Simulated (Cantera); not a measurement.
**Stirred combustor or abatement burner**

A perfectly stirred reactor is fed with C2H4 : O2 : N2 = 1 : 3.85 : 14.5 (molar parts), equivalence ratio 0.78, at 360 Torr; it is adiabatic with a 375 K inlet, and is followed from long to short residence time, starting on the burning branch (τ in s: 0.28, 0.082, 0.024, 0.0069, 0.002, 0.00058, 0.00017, 4.8e-05, 1.4e-05).

Computed with Cantera and GRI-Mech 3.0 (53 species, 325 reactions). GRI-Mech 3.0 was tuned for natural gas; its chemistry of ethylene as a main component is partial and can be far from experiment.

```
τ (s)    T (K)    x C2H4    x O2       x O   x CO2    x HCN   x CH2CO   x C2H2
-------  -----  --------  ------  --------  ------  -------  --------  -------
0.28      2159   1.00e-6  0.0441  0.000886  0.0985  6.09e-8   3.43e-7  6.78e-7
0.082     2137   2.63e-6  0.0453   0.00134  0.0964  7.11e-8   1.08e-6  1.44e-6
0.024     2087   6.08e-6  0.0471   0.00241  0.0920  6.52e-8   3.10e-6  2.46e-6
0.0069    2005   1.40e-5  0.0497   0.00429  0.0857  6.94e-8   7.96e-6  4.25e-6
0.0020    1903   3.54e-5  0.0527   0.00675  0.0787  1.06e-7   1.91e-5  8.28e-6
0.00058   1791  0.000105  0.0568   0.00886  0.0707  2.05e-7   4.82e-5  1.98e-5
0.00017   1667  0.000430  0.0659   0.00822  0.0561  4.73e-7  0.000155  6.78e-5
4.8e-5     375    0.0517   0.199    <1e-12  <1e-12   <1e-12    <1e-12   <1e-12
1.4e-5     375    0.0517   0.199    <1e-12  <1e-12   <1e-12    <1e-12   <1e-12
```
x: mole fraction; the columns are a selection and need not sum to one.
